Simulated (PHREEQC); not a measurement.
Solution (20 °C): 0.016 mol/kgw CuSO4, 5.9e-05 mol/kgw HBF4 and 0.00015 mol/kgw H3BO3. Closed to the air; pH follows from the charge balance.

Computed with PHREEQC (ion-association model, wateq4f.dat).

Problem. Give the saturation index SI = log(IAP/K) of CuF2:2H2O (CuF2:2H2O), Brochantite (Cu4(OH)6SO4), Cu(OH)2 (Cu(OH)2), Tenorite (CuO), Chalcanthite (CuSO4:5H2O), Antlerite (Cu3(OH)4SO4), before anything precipitates. Which could form?

Solution. CuF2:2H2O -5.37; Brochantite -3.27; Cu(OH)2 -3.29; Tenorite -2.27; Chalcanthite -1.90; Antlerite -1.76. All of them are undersaturated. (pH 3.91.)

Real BF4- forms and hydrolyses slowly; the run takes it at equilibrium.
